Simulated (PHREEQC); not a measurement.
0.018 g of hydrous ferric oxide (600 m²/g; 0.2 weak and 0.005 strong sites per Fe, Dzombak-Morel constants, diffuse double layer) in 1 kg of water with 0.001 mol/kgw of an inert sodium salt and 2.5e-05 mol CuSO4, at 25 °C; the pH is set by adding NaOH or the inert anion's acid. O2 is buffered at 0.21 atm. CO2 from the air is kept out. Precipitation was switched off in this run.

All values are PHREEQC results (ion-association model, wateq4f.dat), not measurements.

```tsv
pH	S sorbed (%)	Cu sorbed (%)	surface charge σ (C/m²)	surface potential ψ (mV)
3	72.5	0.0	0.040	139
3.5	72.0	0.0	0.032	137
4	67.6	0.3	?	133
4.5	59.3	2.0	0.023	126
5	?	6.4	0.019	118
5.5	36.2	21.0	0.016	110
6	29.5	47.5	0.015	107
6.5	25.8	66.1	0.015	?
7	17.4	70.6	0.014	105
7.5	5.6	66.1	0.011	89
8	0.8	63.2	0.006	64
8.5	0.1	62.3	0.003	36
9	0.0	61.9	0.000	7
```

Question: Some entries are withheld; supply them.

Answer: 
- 4, surface charge σ (C/m²): 0.027
- 5, S sorbed (%): 47.9
- 6.5, surface potential ψ (mV): 108

Along this series the solution becomes supersaturated in solids that the run did not let form, among them Tenorite. The database's constant for dissolved Cu(OH)2 is higher than later reviews accept. The oxide is taken as insoluble; below pH 4 it would dissolve.
